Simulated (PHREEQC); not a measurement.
NaHCO3 is added in steps, without added water, to 1 kg of water holding 0.0094 mol CsOH, 0.00036 mol H4SiO4 and 0.22 mol K2CO3, at 25 °C. O2 is buffered at 0.21 atm. No CO2 enters from the air. Solids allowed: SiO2(a), Nahcolite, Natron. Others were left out.

Base run: PHREEQC, ion-association model, wateq4f.dat. Each further column changes one thing. The table gives HCO3- (mol/kgw).

```
NaHCO3 added (mol)     base  H4SiO4 left out  temperature from 25 to 40 °C  K2CO3 replaced by KOH at the same molality  no solid may form
------------------  -------  ---------------  ----------------------------  ------------------------------------------  -----------------
0                   0.00210          0.00204                       0.00393                                           0            0.00210
0.0825               0.0729           0.0726                        0.0734                                     4.99e-5             0.0729
0.165                 0.152            0.152                         0.153                                    0.000193              0.152
0.2475                0.230            0.230                         0.232                                      0.0185              0.230
0.33                  0.306            0.306                         0.308                                      0.0956              0.306
0.4125                0.380            0.380                         0.382                                       0.171              0.380
0.495                 0.452            0.452                         0.455                                       0.245              0.452
0.5775                0.523            0.523                         0.525                                       0.317              0.523
0.66                  0.592            0.592                         0.594                                       0.388              0.592
```

The ionic strength passes 0.7 mol/kgw, the rough limit of the ion-association models, in part of: base; H4SiO4 left out; temperature from 25 to 40 °C; K2CO3 replaced by KOH at the same molality; no solid may form. Away from 25 °C the constants follow the database's enthalpies or fits; those with neither stay at their 25 °C values. Solids allowed in the column 'H4SiO4 left out': Nahcolite, Natron.
